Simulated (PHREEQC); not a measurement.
PHREEQC input (ion-association model, phreeqc.dat):

```
SOLUTION 1
  temp 25
  units mol/kgw
  pH 7 charge
  C(4) 0.094
  Na 0.094
END
```

Output (species under 1e-08 mol/kgw left out):

```
Initial solution 1.

-----------------------------Solution composition------------------------------

	Elements           Molality       Moles

	C(4)              9.400e-02   9.400e-02
	Na                9.400e-02   9.400e-02

----------------------------Description of solution----------------------------

                                       pH  =   8.024      Charge balance
                                       pe  =   4.000
    Specific Conductance (µS/cm,  25°C)  = 7179
                        Density (g/cm³)  =   1.00272
                               Volume (L)  =   1.00514
                        Activity of water  =   0.997
                 Ionic strength (mol/kgw)  =   9.152e-02
                       Mass of water (kg)  =   1.000e+00
                 Total alkalinity (eq/kg)  =   9.400e-02
                       Total CO2 (mol/kg)  =   9.400e-02
                       Temperature (°C)  =  25.00
                  Electrical balance (eq)  =   1.412e-13
 Percent error, 100*(Cat-|An|)/(Cat+|An|)  =   0.00
                               Iterations  =   6
                                  Total H  = 1.111035e+02
                                  Total O  = 5.578675e+01

----------------------------Distribution of species----------------------------

                                               Log       Log       Log    mole V
   Species          Molality    Activity  Molality  Activity     Gamma  cm³/mol

   OH-             1.387e-06   1.066e-06    -5.858    -5.972    -0.114     -3.75
   H+              1.142e-08   9.468e-09    -7.942    -8.024    -0.081      0.00
   H2O             5.551e+01   9.969e-01     1.744    -0.001     0.000     18.07
C(4)          9.400e-02
   HCO3-           8.831e-02   7.008e-02    -1.054    -1.154    -0.100     25.15
   NaHCO3          2.764e-03   2.823e-03    -2.558    -2.549     0.009      1.80
   CO2             1.465e-03   1.497e-03    -2.834    -2.825     0.009     34.43
   CO3-2           8.752e-04   3.471e-04    -3.058    -3.460    -0.402     -4.21
   NaCO3-          5.888e-04   4.629e-04    -3.230    -3.334    -0.104     -0.35
   (CO2)2          4.025e-08   4.111e-08    -7.395    -7.386     0.009     68.87
Na            9.400e-02
   Na+             9.065e-02   7.163e-02    -1.043    -1.145    -0.102     -1.11
   NaHCO3          2.764e-03   2.823e-03    -2.558    -2.549     0.009      1.80
   NaCO3-          5.888e-04   4.629e-04    -3.230    -3.334    -0.104     -0.35

------------------------------Saturation indices-------------------------------

  Phase               SI** log IAP   log K(298 K,   1 atm)

  CO2(g)           -1.36     -2.82   -1.47  CO2
  H2(g)           -24.10    -27.20   -3.10  H2
  H2O(g)           -1.50     -0.00    1.50  H2O
  O2(g)           -35.10    -37.99   -2.89  O2

**For a gas, SI = log10(fugacity). Fugacity = pressure * phi / 1 atm.
  For ideal gases, phi = 1.
```

No solid was allowed to form. Species that the database lacks are ignored. Rows of some solids may be left out of the saturation table. The pe isn't typed and stays at its default of 4, so the indices of metals, sulfur and redox gases mean little.
